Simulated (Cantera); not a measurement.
Reactions in the system Cl-H-Li-O

Cantera with NASA thermochemical tables; ideal gases at 1 bar, condensed phases pure. Values are per mole of reaction as written; species without (g) are pure solids or liquids, kept so even where they would boil at 1 bar.

LiOH + LiCl(g) → HCl(g) + Li2O

| T (K) | ΔH° (kJ) | ΔS° (J/K) | ΔG° (kJ) | log10 K | condensed phases |
|---|---|---|---|---|---|
| 300 | -10.4 | -31.0 | -1.0 | 0.18 | LiOH(s), Li2O(s) |
| 748 | -31.5 | -59.5 | 13.0 | -0.91 | LiOH(l), Li2O(s) |
| 848 | -32.9 | -61.2 | 19.0 | -1.17 | LiOH(l), Li2O(s) |
| 948 | -33.9 | -62.3 | 25.2 | -1.39 | LiOH(l), Li2O(s) |
| 1048 | -34.2 | -63.1 | 31.9 | -1.59 | LiOH(l), Li2O(s) |
| 1148 | -34.6 | -63.4 | 38.2 | -1.74 | LiOH(l), Li2O(s) |
| 1248 | -34.6 | -63.5 | 44.5 | -1.86 | LiOH(l), Li2O(s) |
| 1348 | -34.5 | -63.3 | 50.9 | -1.97 | LiOH(l), Li2O(s) |
| 1448 | -34.1 | -63.1 | 57.2 | -2.06 | LiOH(l), Li2O(s) |
| 1548 | -33.6 | -62.7 | 63.5 | -2.14 | LiOH(l), Li2O(s) |
| 1648 | -33.0 | -62.3 | 69.8 | -2.21 | LiOH(l), Li2O(s) |
| 1748 | -32.2 | -61.9 | 76.0 | -2.27 | LiOH(l), Li2O(s) |

2 Li + H2O2(g) → 2 LiOH

```tsv
T (K)	ΔH° (kJ)	ΔS° (J/K)	ΔG° (kJ)	log10 K	condensed phases
300	-833.6	-206.8	-771.5	134.33	Li(s), LiOH(s)
748	-788.8	-147.2	-678.7	47.39	Li(l), LiOH(l)
848	-783.0	-140.0	-664.3	40.92	Li(l), LiOH(l)
948	-777.4	-133.8	-650.6	35.85	Li(l), LiOH(l)
1048	-772.0	-128.3	-637.5	31.78	Li(l), LiOH(l)
1148	-766.8	-123.5	-625.0	28.44	Li(l), LiOH(l)
1248	-761.7	-119.3	-612.8	25.65	Li(l), LiOH(l)
1348	-756.7	-115.5	-601.1	23.29	Li(l), LiOH(l)
1448	-751.9	-112.0	-589.7	21.27	Li(l), LiOH(l)
1548	-747.3	-109.0	-578.7	19.53	Li(l), LiOH(l)
1648	-742.9	-106.2	-567.9	18.00	Li(l), LiOH(l)
1748	-738.6	-103.6	-557.4	16.66	Li(l), LiOH(l)
```
